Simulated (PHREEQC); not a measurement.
PHREEQC input (ion-association model, phreeqc.dat):

```
SOLUTION 1
  temp 10
  units mmol/kgw
  pH 7 charge
  P 8.4
  K 16.42
  Cl 0.52
END
```

Output (species under 1e-10 mol/kgw left out):

```
Initial solution 1.

-----------------------------Solution composition------------------------------

	Elements           Molality       Moles

	Cl                5.200e-04   5.200e-04
	K                 1.642e-02   1.642e-02
	P                 8.400e-03   8.400e-03

----------------------------Description of solution----------------------------

                                       pH  =   7.973      Charge balance
                                       pe  =   4.000
    Specific Conductance (µS/cm,  10°C)  = 1207
                        Density (g/cm³)  =   1.00093
                               Volume (L)  =   1.00054
                        Activity of water  =   1.000
                 Ionic strength (mol/kgw)  =   2.366e-02
                       Mass of water (kg)  =   1.000e+00
                 Total alkalinity (eq/kg)  =   7.500e-03
                       Temperature (°C)  =  10.00
                  Electrical balance (eq)  =  -2.969e-12
 Percent error, 100*(Cat-|An|)/(Cat+|An|)  =  -0.00
                               Iterations  =   7
                                  Total H  = 1.110217e+02
                                  Total O  = 5.553982e+01

----------------------------Distribution of species----------------------------

                                               Log       Log       Log    mole V
   Species          Molality    Activity  Molality  Activity     Gamma  cm³/mol

   OH-             3.214e-07   2.766e-07    -6.493    -6.558    -0.065     -4.89
   H+              1.200e-08   1.063e-08    -7.921    -7.973    -0.053      0.00
   H2O             5.551e+01   9.996e-01     1.744    -0.000     0.000     18.02
Cl            5.200e-04
   Cl-             5.200e-04   4.484e-04    -3.284    -3.348    -0.064     17.47
K             1.642e-02
   K+              1.629e-02   1.403e-02    -1.788    -1.853    -0.065      8.49
   KHPO4-          1.318e-04   1.147e-04    -3.880    -3.941    -0.060     39.53
P             8.400e-03
   HPO4-2          7.367e-03   4.192e-03    -2.133    -2.378    -0.245      7.41
   H2PO4-          9.008e-04   7.841e-04    -3.045    -3.106    -0.060     33.64
   KHPO4-          1.318e-04   1.147e-04    -3.880    -3.941    -0.060     39.53
   PO4-3           4.862e-07   1.297e-07    -6.313    -6.887    -0.574    -21.18
   H3PO4           1.011e-09   1.017e-09    -8.995    -8.993     0.002     46.38

------------------------------Saturation indices-------------------------------

  Phase               SI** log IAP   log K(283 K,   1 atm)

  H2(g)           -23.97    -27.03   -3.05  H2
  H2O(g)           -1.91     -0.00    1.91  H2O
  O2(g)           -40.65    -43.42   -2.77  O2
  Sylvite          -6.02     -5.20    0.82  KCl

**For a gas, SI = log10(fugacity). Fugacity = pressure * phi / 1 atm.
  For ideal gases, phi = 1.
```

Precipitation was switched off in this run. Constants without temperature data keep their 25 °C values here. Rows of some solids may be left out of the saturation table. The pe isn't typed and stays at its default of 4, so the indices of metals, sulfur and redox gases mean little. Solids whose constants lack an enthalpy keep their 25 °C log K in the table.
